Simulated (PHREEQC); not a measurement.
Part of a PHREEQC output (ion-association model, phreeqc.dat) (species under 1e-09 mol/kgw left out):

```
Initial solution 1.

-----------------------------Solution composition------------------------------

	Elements           Molality       Moles

	K                 3.758e-03   3.758e-03
	N(5)              7.300e-01   7.300e-01
	Na                7.300e-01   7.300e-01
	P                 1.200e-03   1.200e-03
	Si                7.900e-05   7.900e-05

----------------------------Description of solution----------------------------

                                       pH  =  10.791      Charge balance
                                       pe  =   4.000
    Specific Conductance (µS/cm,  25°C)  = 59638
                        Density (g/cm³)  =   1.03660
                               Volume (L)  =   1.02483
                        Activity of water  =   0.975
                 Ionic strength (mol/kgw)  =   7.351e-01
                       Mass of water (kg)  =   1.000e+00
                 Total alkalinity (eq/kg)  =   2.558e-03
                       Temperature (°C)  =  25.00
                  Electrical balance (eq)  =  -8.764e-16
 Percent error, 100*(Cat-|An|)/(Cat+|An|)  =  -0.00
                               Iterations  =   9
                                  Total H  = 1.110146e+02
                                  Total O  = 5.770235e+01

----------------------------Distribution of species----------------------------

                                               Log       Log       Log    mole V
   Species          Molality    Activity  Molality  Activity     Gamma  cm³/mol

   OH-             1.014e-03   6.106e-04    -2.994    -3.214    -0.220     -2.53
   H2O             5.551e+01   9.751e-01     1.744    -0.011     0.000     18.07
K             3.758e-03
   K+              3.757e-03   2.321e-03    -2.425    -2.634    -0.209      9.70
   KHPO4-          9.164e-07   6.147e-07    -6.038    -6.211    -0.173     39.73
N(5)          7.300e-01
   NO3-            7.300e-01   4.230e-01    -0.137    -0.374    -0.237     30.33
Na            7.300e-01
   Na+             7.298e-01   5.248e-01    -0.137    -0.280    -0.143     -0.46
   NaHPO4-         2.072e-04   1.390e-04    -3.684    -3.857    -0.173     85.80
P             1.200e-03
   HPO4-2          7.232e-04   1.358e-04    -3.141    -3.867    -0.726      9.83
   PO4-3           2.686e-04   3.788e-06    -3.571    -5.422    -1.851    -16.95
   NaHPO4-         2.072e-04   1.390e-04    -3.684    -3.857    -0.173     85.80
   KHPO4-          9.164e-07   6.147e-07    -6.038    -6.211    -0.173     39.73
   H2PO4-          5.272e-08   3.536e-08    -7.278    -7.451    -0.173     34.82
Si            7.900e-05
   H3SiO4-         7.379e-05   4.596e-05    -4.132    -4.338    -0.206     28.75
   H4SiO4          4.254e-06   5.038e-06    -5.371    -5.298     0.074     52.08
   H2SiO4-2        9.557e-07   1.934e-07    -6.020    -6.714    -0.694     (0)

------------------------------Saturation indices-------------------------------

  Phase               SI** log IAP   log K(298 K,   1 atm)

  Chalcedony       -1.72     -5.28   -3.55  SiO2
  H2(g)           -29.63    -32.73   -3.10  H2
  H2O(g)           -1.51     -0.01    1.50  H2O
  O2(g)           -24.04    -26.94   -2.89  O2
  Quartz           -1.30     -5.28   -3.98  SiO2
  SiO2(a)          -2.56     -5.28   -2.71  SiO2

**For a gas, SI = log10(fugacity). Fugacity = pressure * phi / 1 atm.
  For ideal gases, phi = 1.
```

**Question.** What share of the Si does its main species hold, and what mean charge does dissolved Si carry?

**Answer.** H3SiO4- holds 93 % of the Si; over all its species the charge per Si is -0.96.

Precipitation was switched off in this run. Ionic strength above about 0.7 mol/kgw puts this run outside the model's range. Species that the database lacks are ignored. Rows of some solids may be left out of the saturation table. The pe isn't typed and stays at its default of 4, so the indices of metals, sulfur and redox gases mean little.
